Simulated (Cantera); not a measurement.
**Equilibrium for silicon oxide and oxynitride deposition: SiH2Cl2 + H2O + N2**

Charge: 1 mol SiH2Cl2, a varied amount of H2O, 6.4 mol N2, equilibrated at 5.70 mbar.

Cantera equilibrium calculation (NASA polynomials, part measured and part estimated; ideal gas, pure solids and liquids). Candidate condensed phases: H2O, NH4Cl, Si, SiO2, Si2N2O, Si3N4; 47 gas species. N2 is the only nitrogen source here; it is nearly inert below about 1500 K, so the nitride shown seldom forms there in practice. Mutual solubility and eutectic melting of coexisting phases are not modelled. The tables' values for SiCl3 are old estimates. The tables hold silica as quartz up to 1696 K and as liquid above; real silica turns to tridymite and cristobalite and melts near 1996 K. Kinetics and transport are ignored.

Q: Map the stable condensed phases over T = 1275, 1325, 1375, 1425, 1475, 1525, 1575, 1625, 1675, 1725 K and n(H2O) in mol = 0.11, 0.18, 0.28, 0.45, 0.72, 1.1, 1.8.

A: 
```
T in K \ n(H2O) in mol
         0.11 0.18 0.28 0.45 0.72  1.1  1.8
   1725     A    B    C    D    D    E    E
   1675     B    B    C    C    C    E    E
   1625     B    B    C    C    F    F    E
   1575     B    B    C    C    F    F    E
   1525     B    B    B    C    F    F    F
   1475     B    B    B    C    F    F    F
   1425     B    B    B    C    F    F    F
   1375     B    B    B    C    F    F    F
   1325     B    B    B    C    F    F    F
   1275     B    B    B    B    F    F    F
```
A: Si3N4; B: Si2N2O + Si3N4; C: Si2N2O; D: gas only; E: SiO2; F: SiO2 + Si2N2O.
